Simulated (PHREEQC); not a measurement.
**Acid mine or pickling water: speciation**

Synthetic water in mg/kgw, 25 °C, pH 3.34:

| constituent | mg/kgw |
|---|---|
| Na | 2400 |
| K | 8.14 |
| Ca | 351 |
| Mg | 250 |
| Cl | 287 |
| S(6) as SO4 | 6300 |
| Ba | 2.75 |
| Sr | 7.79 |
| B | 16 |

Cl is adjusted to close the charge balance.
Valence states are taken as typed.

The numbers come from PHREEQC with the Pitzer model, pitzer.dat.

No solid was allowed to form.

Estimate the specific conductance, density.

specific conductance 12700 µS/cm; density 1.006 g/cm³.

In which forms is S present?

SO4-2 99 %, HSO4- 1.3 % of the S.

Saturation is exceeded, for instance for Barite; the values hold only as long as no solid forms.
